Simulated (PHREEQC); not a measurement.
PHREEQC input (ion-association model, wateq4f.dat):

```
SOLUTION 1
  temp 25
  units mol/kgw
  pH 7 charge
  Cl 0.0144
  Ba 0.0072
END
```

Output:

```
Initial solution 1.

-----------------------------Solution composition------------------------------

	Elements           Molality       Moles

	Ba                7.200e-03   7.200e-03
	Cl                1.440e-02   1.440e-02

----------------------------Description of solution----------------------------

                                       pH  =   6.991      Charge balance
                                       pe  =   4.000
                        Activity of water  =   1.000
                 Ionic strength (mol/kgw)  =   2.160e-02
                       Mass of water (kg)  =   1.000e+00
                 Total alkalinity (eq/kg)  =   3.308e-18
                       Temperature (°C)  =  25.00
                  Electrical balance (eq)  =  -2.845e-11
 Percent error, 100*(Cat-|An|)/(Cat+|An|)  =  -0.00
                               Iterations  =   3
                                  Total H  = 1.110124e+02
                                  Total O  = 5.550622e+01

----------------------------Distribution of species----------------------------

                                               Log       Log       Log    mole V
   Species          Molality    Activity  Molality  Activity     Gamma  cm³/mol

   H+              1.152e-07   1.021e-07    -6.939    -6.991    -0.052      0.00
   OH-             1.136e-07   9.800e-08    -6.945    -7.009    -0.064     (0)
   H2O             5.551e+01   9.996e-01     1.744    -0.000     0.000     18.07
Ba            7.200e-03
   Ba+2            7.200e-03   4.129e-03    -2.143    -2.384    -0.242     (0)
   BaOH+           1.574e-09   1.370e-09    -8.803    -8.863    -0.060     (0)
Cl            1.440e-02
   Cl-             1.440e-02   1.243e-02    -1.842    -1.905    -0.064     (0)
H(0)          1.469e-25
   H2              7.345e-26   7.382e-26   -25.134   -25.132     0.002     (0)
O(0)          0.000e+00
   O2              0.000e+00   0.000e+00   -42.119   -42.117     0.002     (0)

------------------------------Saturation indices-------------------------------

  Phase               SI** log IAP   log K(298 K,   1 atm)

  H2(g)           -21.98    -25.13   -3.15  H2
  H2O(g)           -1.51     -0.00    1.51  H2O
  O2(g)           -39.22    -42.12   -2.89  O2

**For a gas, SI = log10(fugacity). Fugacity = pressure * phi / 1 atm.
  For ideal gases, phi = 1.
```

No solid was allowed to form. Rows of some solids may be left out of the saturation table. The pe isn't typed and stays at its default of 4, so the indices of metals, sulfur and redox gases mean little.
